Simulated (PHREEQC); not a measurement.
PHREEQC input (ion-association model, phreeqc.dat):

```
SOLUTION 1
  temp 25
  units mol/kgw
  pH 7 charge
  Na 0.00343
  Al 0.00063
END
```

Output (species under 1e-10 mol/kgw left out):

```
Initial solution 1.

-----------------------------Solution composition------------------------------

	Elements           Molality       Moles

	Al                6.300e-04   6.300e-04
	Na                3.430e-03   3.430e-03

----------------------------Description of solution----------------------------

                                       pH  =  11.414      Charge balance
                                       pe  =   4.000
    Specific Conductance (µS/cm,  25°C)  = 694
                        Density (g/cm³)  =   0.99725
                               Volume (L)  =   1.00295
                        Activity of water  =   1.000
                 Ionic strength (mol/kgw)  =   3.430e-03
                       Mass of water (kg)  =   1.000e+00
                 Total alkalinity (eq/kg)  =   5.320e-03
                       Temperature (°C)  =  25.00
                  Electrical balance (eq)  =  -1.529e-15
 Percent error, 100*(Cat-|An|)/(Cat+|An|)  =  -0.00
                               Iterations  =  11
                                  Total H  = 1.110178e+02
                                  Total O  = 5.551154e+01

----------------------------Distribution of species----------------------------

                                               Log       Log       Log    mole V
   Species          Molality    Activity  Molality  Activity     Gamma  cm³/mol

   OH-             2.800e-03   2.625e-03    -2.553    -2.581    -0.028     -4.08
   H2O             5.551e+01   9.999e-01     1.744    -0.000     0.000     18.07
Al            6.300e-04
   Al(OH)4-        6.300e-04   5.914e-04    -3.201    -3.228    -0.027     (0)
   Al(OH)3         1.209e-09   1.210e-09    -8.918    -8.917     0.000     (0)
Na            3.430e-03
   Na+             3.430e-03   3.220e-03    -2.465    -2.492    -0.027     -1.44

------------------------------Saturation indices-------------------------------

  Phase               SI** log IAP   log K(298 K,   1 atm)

  Al(OH)3(a)       -2.78      8.02   10.80  Al(OH)3
  Gibbsite         -0.09      8.02    8.11  Al(OH)3
  H2(g)           -30.88    -33.98   -3.10  H2
  H2O(g)           -1.50     -0.00    1.50  H2O
  O2(g)           -21.53    -24.42   -2.89  O2

**For a gas, SI = log10(fugacity). Fugacity = pressure * phi / 1 atm.
  For ideal gases, phi = 1.
```

Precipitation was switched off in this run. Rows of some solids may be left out of the saturation table. The pe isn't typed and stays at its default of 4, so the indices of metals, sulfur and redox gases mean little. The printed conductance leaves out ions that have no diffusion coefficient in the database.
